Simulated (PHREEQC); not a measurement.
## Spent oxide etchant

Consider water at 25 °C with 0.0055 mol/kgw HF, 0.00014 mol/kgw (NH4)2SiF6 and 0.005 mol/kgw H2SO4. Closed to the air; pH follows from the charge balance.

Computed with PHREEQC (ion-association model, phreeqc.dat).

### Question
Give the saturation index SI = log(IAP/K) of SiO2(a) (SiO2), Chalcedony (SiO2), Quartz (SiO2), before anything precipitates. Which could form?

### Answer
SiO2(a) -2.88; Chalcedony -2.04; Quartz -1.61. All of them are undersaturated. (pH 2.10.)

SiF6-2 is the database's only silicon fluoride.

A positive SI says that a solid can form, not how fast.
